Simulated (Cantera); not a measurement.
An adiabatic, constant-volume homogeneous reactor starts with C2H4 : O2 : N2 = 1 : 1.76 : 6.64 (molar parts), at 1100 K and 165 Torr. Integrator tolerance rtol = 1e-08.

Computed with Cantera and GRI-Mech 3.0 (53 species, 325 reactions). GRI-Mech 3.0 was tuned for natural gas; its chemistry of ethylene as a main component is partial and can be far from experiment.

Problem. What does this change do: C2H4 1 to 0.42 parts?

Solution. 
```csv
quantity,before,after
time of steepest temperature rise,5.22 ms,2.85 ms
temperature at 9.00 s,2803 K,2626 K
equilibrium temperature,2803 K,2626 K
x(C2H4) at 9.00 s,<1e-12 (gas-phase equilibrium <1e-12),<1e-12 (gas-phase equilibrium <1e-12)
x(O2) at 9.00 s,0.00128 (gas-phase equilibrium 0.00128),0.0565 (gas-phase equilibrium 0.0565)
x(C2H2) at 9.00 s,<1e-12 (gas-phase equilibrium <1e-12),<1e-12 (gas-phase equilibrium <1e-12)
x(HO2) at 9.00 s,5.44e-7 (gas-phase equilibrium 5.44e-7),5.53e-6 (gas-phase equilibrium 5.53e-6)
x(CO2) at 9.00 s,0.0288 (gas-phase equilibrium 0.0288),0.0662 (gas-phase equilibrium 0.0662)
x(C2H6) at 9.00 s,<1e-12 (gas-phase equilibrium <1e-12),<1e-12 (gas-phase equilibrium <1e-12)
```

Problem. What does this change do: initial temperature 1100 to 1700 K?

Solution. 
```tsv
quantity	before	after
time of steepest temperature rise	5.22 ms	62.9 µs
temperature at 9.00 s	2803 K	2948 K
equilibrium temperature	2803 K	2948 K
x(C2H4) at 9.00 s	<1e-12 (gas-phase equilibrium <1e-12)	<1e-12 (gas-phase equilibrium <1e-12)
x(O2) at 9.00 s	0.00128 (gas-phase equilibrium 0.00128)	0.00360 (gas-phase equilibrium 0.00360)
x(C2H2) at 9.00 s	<1e-12 (gas-phase equilibrium <1e-12)	<1e-12 (gas-phase equilibrium <1e-12)
x(HO2) at 9.00 s	5.44e-7 (gas-phase equilibrium 5.44e-7)	1.29e-6 (gas-phase equilibrium 1.29e-6)
x(CO2) at 9.00 s	0.0288 (gas-phase equilibrium 0.0288)	0.0229 (gas-phase equilibrium 0.0229)
x(C2H6) at 9.00 s	<1e-12 (gas-phase equilibrium <1e-12)	<1e-12 (gas-phase equilibrium <1e-12)
```
Above 3000 K some thermodynamic fits are extrapolated.
